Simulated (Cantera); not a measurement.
## Reactions in the system Cl-O-Ti

Standard-state values (1 bar) from the NASA 1993 polynomials, evaluated with Cantera. Values are per mole of reaction as written; species without (g) are pure solids or liquids, kept so even where they would boil at 1 bar. TiO: taken at fixed stoichiometry.

TiCl₄(g) + TiO₂ ⇌ 2 TiO + 4 Cl(g)

```json
[
 {"T (K)": "300", "ΔH° (kJ)": "1107.8", "ΔS° (J/K)": "325.2", "ΔG° (kJ)": "1010.3", "log10 K": "-175.90"},
 {"T (K)": "500", "ΔH° (kJ)": "1111.1", "ΔS° (J/K)": "333.6", "ΔG° (kJ)": "944.3", "log10 K": "-98.65"},
 {"T (K)": "575", "ΔH° (kJ)": "1112.5", "ΔS° (J/K)": "336.1", "ΔG° (kJ)": "919.2", "log10 K": "-83.50"},
 {"T (K)": "650", "ΔH° (kJ)": "1113.9", "ΔS° (J/K)": "338.4", "ΔG° (kJ)": "893.9", "log10 K": "-71.83"},
 {"T (K)": "725", "ΔH° (kJ)": "1115.3", "ΔS° (J/K)": "340.6", "ΔG° (kJ)": "868.4", "log10 K": "-62.57"},
 {"T (K)": "800", "ΔH° (kJ)": "1116.9", "ΔS° (J/K)": "342.6", "ΔG° (kJ)": "842.8", "log10 K": "-55.03"},
 {"T (K)": "875", "ΔH° (kJ)": "1118.6", "ΔS° (J/K)": "344.6", "ΔG° (kJ)": "817.0", "log10 K": "-48.77"}
]
```

2 O₃(g) + 9 TiCl₂ ⇌ 6 TiCl₃ + 3 TiO₂

```csv
T (K),ΔH° (kJ),ΔS° (J/K),ΔG° (kJ),log10 K
300,-2809.0,-274.2,-2726.7,474.75
500,-2802.4,-257.1,-2673.8,279.33
575,-2800.9,-254.3,-2654.7,241.15
650,-2799.8,-252.5,-2635.7,211.80
725,-2799.2,-251.6,-2616.8,188.53
800,-2799.1,-251.4,-2597.9,169.62
875,-2799.4,-251.8,-2579.1,153.96
```
